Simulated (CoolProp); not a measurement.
A simple Rankine cycle with R1234ze(Z): condensing at 317.15 K, boiler at 1.14 MPa, turbine inlet 405.6 K, turbine efficiency 0.6, pump efficiency 0.6, no recuperator. Each further row changes one setting.

Computed with CoolProp (reference Helmholtz-energy equation of state, Akasaka 2019).

```
case                             thermal efficiency (%)  net work (kJ/kg)  heat in (kJ/kg)  turbine exit temperature (K)  volume ratio over the turbine
-------------------------------  ----------------------  ----------------  ---------------  ----------------------------  -----------------------------
as stated                                           6.6              17.6              268                         375.1                           3.60
turbine inlet 425.6 K                               6.5              19.0              291                         396.2                           3.55
condensing temperature 309.15 K                     [?]              21.2              279                           [?]                           4.61
boiler pressure 0.798 MPa                           4.9               [?]              [?]                         385.3                            [?]
turbine efficiency 0.5                              5.4               [?]              268                           [?]                           3.64
```

Question: Complete the blanks.

Answer: 
- condensing temperature 309.15 K, thermal efficiency (%): 7.6
- condensing temperature 309.15 K, turbine exit temperature (K): 370.1
- boiler pressure 0.798 MPa, net work (kJ/kg): 13.4
- boiler pressure 0.798 MPa, heat in (kJ/kg): 274
- boiler pressure 0.798 MPa, volume ratio over the turbine: 2.46
- turbine efficiency 0.5, net work (kJ/kg): 14.5
- turbine efficiency 0.5, turbine exit temperature (K): 378.2
